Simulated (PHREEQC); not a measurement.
Part of a PHREEQC output (ion-association model, phreeqc.dat) (species under 1e-09 mol/kgw left out):

```
Initial solution 1.

-----------------------------Solution composition------------------------------

	Elements           Molality       Moles

	F                 1.030e-02   1.030e-02
	N(-3)             1.400e-03   1.400e-03
	Na                1.500e-03   1.500e-03
	Si                7.000e-04   7.000e-04

----------------------------Description of solution----------------------------

                                       pH  =   3.097      Charge balance
                                       pe  =   4.000
    Specific Conductance (µS/cm,  45°C)  = 864
                        Density (g/cm³)  =   0.99039
                               Volume (L)  =   1.00999
                        Activity of water  =   1.000
                 Ionic strength (mol/kgw)  =   4.415e-03
                       Mass of water (kg)  =   1.000e+00
                 Total alkalinity (eq/kg)  =  -7.400e-03
                       Temperature (°C)  =  45.00
                  Electrical balance (eq)  =  -1.972e-12
 Percent error, 100*(Cat-|An|)/(Cat+|An|)  =  -0.00
                               Iterations  =  10
                                  Total H  = 1.110229e+02
                                  Total O  = 5.550637e+01

----------------------------Distribution of species----------------------------

                                               Log       Log       Log    mole V
   Species          Molality    Activity  Molality  Activity     Gamma  cm³/mol

   H+              8.549e-04   7.991e-04    -3.068    -3.097    -0.029      0.00
   H2O             5.551e+01   9.998e-01     1.744    -0.000     0.000     18.19
F             1.030e-02
   HF              3.857e-03   3.861e-03    -2.414    -2.413     0.000     13.21
   F-              2.389e-03   2.216e-03    -2.622    -2.654    -0.033     -1.37
   SiF6-2          6.621e-04   4.946e-04    -3.179    -3.306    -0.127     43.28
   HF2-            3.943e-05   3.661e-05    -4.404    -4.436    -0.032     22.62
   NaF             1.774e-06   1.776e-06    -5.751    -5.751     0.000      7.85
N(-3)         1.400e-03
   NH4+            1.400e-03   1.297e-03    -2.854    -2.887    -0.033     18.31
   NH3             3.459e-09   3.463e-09    -8.461    -8.461     0.000     24.85
Na            1.500e-03
   Na+             1.498e-03   1.392e-03    -2.824    -2.856    -0.032     -0.62
   NaF             1.774e-06   1.776e-06    -5.751    -5.751     0.000      7.85
Si            7.000e-04
   SiF6-2          6.621e-04   4.946e-04    -3.179    -3.306    -0.127     43.28
   H4SiO4          3.788e-05   3.792e-05    -4.422    -4.421     0.000     50.76

------------------------------Saturation indices-------------------------------

  Phase               SI** log IAP   log K(318 K,   1 atm)

  Chalcedony       -1.09     -4.42   -3.33  SiO2
  H2(g)           -14.29    -17.43   -3.13  H2
  H2O(g)           -1.03     -0.00    1.03  H2O
  NH3(g)           -9.87     -8.46    1.41  NH3
  O2(g)           -48.47    -51.48   -3.01  O2
  Quartz           -0.72     -4.42   -3.70  SiO2
  SiO2(a)          -1.86     -4.42   -2.56  SiO2

**For a gas, SI = log10(fugacity). Fugacity = pressure * phi / 1 atm.
  For ideal gases, phi = 1.
```

What share of the Si does its main species hold, and what mean charge does dissolved Si carry?

SiF6-2 holds 95 % of the Si; over all its species the charge per Si is -1.89.

No solid was allowed to form. Away from 25 °C the constants follow the database's enthalpies or fits; those with neither stay at their 25 °C values. SiF6-2 is the database's only silicon fluoride. Rows of some solids may be left out of the saturation table. The pe isn't typed and stays at its default of 4, so the indices of metals, sulfur and redox gases mean little. The printed conductance leaves out ions that have no diffusion coefficient in the database. Solids whose constants lack an enthalpy keep their 25 °C log K in the table.
